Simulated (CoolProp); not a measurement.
CF3OCH3 (HFE-143m) along the isobar 6.73 MPa: Z from the reference equation and from simpler models built on Tc = 104.8 °C, pc = 3.645 MPa, ω = 0.289; each cubic takes its own stable root.

Computed with CoolProp (reference Helmholtz-energy equation of state, Akasaka 2012).

| T (°C) | phase | reference |
|---|---|---|
| 32.65 | liquid | 0.2405 |
| 40.25 | liquid | 0.2397 |
| 47.85 | liquid | 0.2394 |
| 55.45 | liquid | 0.2396 |
| 63.05 | liquid | 0.2405 |
| 70.65 | liquid | 0.2420 |
| 78.35 | liquid | 0.2444 |
| 85.95 | liquid | 0.2479 |
| 93.55 | liquid | 0.2527 |
| 101.15 | liquid | 0.2594 |
| 108.75 | supercritical | 0.2687 |
| 116.35 | supercritical | 0.2821 |
| 124.05 | supercritical | 0.3024 |
| 131.65 | supercritical | 0.3336 |
| 139.25 | supercritical | 0.3783 |
| 146.85 | supercritical | 0.4304 |

Q: How far does each simpler model (van der Waals, Redlich-Kwong, Soave-Redlich-Kwong, Peng-Robinson) lie from the reference over these 16 states: mean and median of the absolute difference, and the worst?

A: 
- van der Waals: mean 51.5 %, median 59.4 %, worst +69.6 % at 32.65 °C and 6.73 MPa
- Redlich-Kwong: mean 21.6 %, median 23.9 %, worst +25.5 % at 93.55 °C and 6.73 MPa
- Soave-Redlich-Kwong: mean 22.3 %, median 22.1 %, worst +27.2 % at 124.05 °C and 6.73 MPa
- Peng-Robinson: mean 10.2 %, median 10.0 %, worst +16.5 % at 124.05 °C and 6.73 MPa
